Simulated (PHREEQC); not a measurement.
Predominance of Ag at 25 °C: total Ag 5e-06 mol/kgw, in an inert sodium salt; pH is set by adding NaOH or an inert acid, and the ionic strength runs from 0.0010 to 0.14 mol/kgw over the map. No CO2 enters from the air. The second axis is pe, inside the stability field of water, with full redox equilibrium. The run lets Ag2O, AgMetal precipitate or redissolve, and no other solid.  Each point names the form that holds most of the Ag.

Model: ion-association model, wateq4f.dat, run in PHREEQC.

Which form predominates at each of these points? (1) pH 8, pe 1 (Eh 0.06 V); (2) pH 12, pe 3 (Eh 0.18 V); (3) pH 4, pe 12 (Eh 0.71 V); (4) pH 5, pe 11 (Eh 0.65 V).

(1) AgMetal (solid); (2) AgMetal (solid); (3) Ag+; (4) Ag+.

Phases and species missing from the database can't appear, and slow reactions may keep a real system off this map.
